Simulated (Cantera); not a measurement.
Input: 1 mol CH3SiCl3, a varied amount of H2, held at 1.33 mbar.

These are equilibrium values from Cantera (NASA tables, ideal gas, pure condensed phases), not measurements of a reactor. Candidate condensed phases: C, C6H6, C7H8, C8H18, Si, SiC; 109 gas species. The feed counts by its element totals alone. The tables' values for SiCl3 are old estimates. Equilibrium is a limit: real reactors are often held back by kinetics, nucleation or transport.

Q: What condenses at these points (T in K, n(H2) in mol): (2100, 110); (2300, 580); (2500, 580); (2000, 7.2); (1600, 190); (1700, 190)?

A: 
```csv
T (K),n(H2) in mol,condensed phases,Si condensed (%)
2100,110,C,0.0
2300,580,gas only,0.0
2500,580,gas only,0.0
2000,7.2,C + SiC,84.6
1600,190,SiC,99.7
1700,190,SiC,99.2
```
